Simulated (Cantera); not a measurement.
## Silicon oxide and oxynitride deposition: HMDSO + N2O + N2

A closed system holds: 1 mol HMDSO, a varied amount of N2O, 28 mol N2, at 0.200 bar.

Equilibrium computed with Cantera from the NASA thermochemical tables; the gas is ideal and each condensed phase is pure. Candidate condensed phases: C, C6H6, C7H8, C8H18, H2O, Si, SiC, SiO2, Si2N2O, Si3N4; 151 gas species. The feed counts by its element totals alone. Mutual solubility and eutectic melting of coexisting phases are not modelled. The tables hold silica as quartz up to 1696 K and as liquid above; real silica turns to tridymite and cristobalite and melts near 1996 K. The numbers say what is thermodynamically allowed, not how fast it happens.

Stable condensed phases:

```
T in °C \ n(N2O) in mol
           1 1.6 2.1 2.7 3.3 3.8 4.4 4.9 5.5
   1525    A   A   A   A   B   B   B   B   B
   1425    A   C   D   D   D   D   D   D   D
   1325    D   D   D   D   D   D   D   D   D
   1225    D   D   D   D   D   D   D   D   D
   1125    D   D   D   D   D   D   D   D   D
   1025    D   D   D   D   D   D   D   D   D
    925    D   E   E   E   E   E   E   F   F
    825    E   E   E   E   F   F   F   F   F
    725    E   E   E   E   F   F   F   F   F
```

A: C + SiC; B: SiC + Si2N2O; C: C + SiC + Si2N2O; D: C + Si2N2O; E: C + SiO2 + Si2N2O; F: C + SiO2.
